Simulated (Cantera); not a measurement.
Charge: 1 mol CH₃SiH₃, 0.076 mol HCl, 6.8 mol H₂.

Cantera equilibrium calculation (NASA polynomials, part measured and part estimated; ideal gas, pure solids and liquids). Candidate condensed phases: C, C₆H₆, C₇H₈, C₈H₁₈, Si, SiC; 109 gas species. The feed counts by its element totals alone. The tables' values for SiCl₃ are old estimates. Equilibrium is a limit: real reactors are often held back by kinetics, nucleation or transport.

Stable condensed phases, one row left out:

```
T in °C \ P in Pa
            100    320   1000   3200  10000  32000 100000
   1977       A      B      B      C      C      C      C
   1877       B      B      C      C      C      C      C
   1777       B      C      C      C      C      C      C
   1677       B      C      C      C      C      C      C
   1477       C      C      C      C      C      C      C
   1377       C      C      C      C      C      C      C
   1277       C      C      C      C      C      C      C
   1177       C      C      C      C      C      C      C
   1077       C      C      C      C      C      C      C
    977       C      C      C      C      C      C      C
    877       C      C      C      C      C      C      C
```

A: C; B: C + SiC; C: SiC.

Question: Give the row for 1577 °C.

Answer: 100: SiC; 320: SiC; 1000: SiC; 3200: SiC; 10000: SiC; 32000: SiC; 100000: SiC.
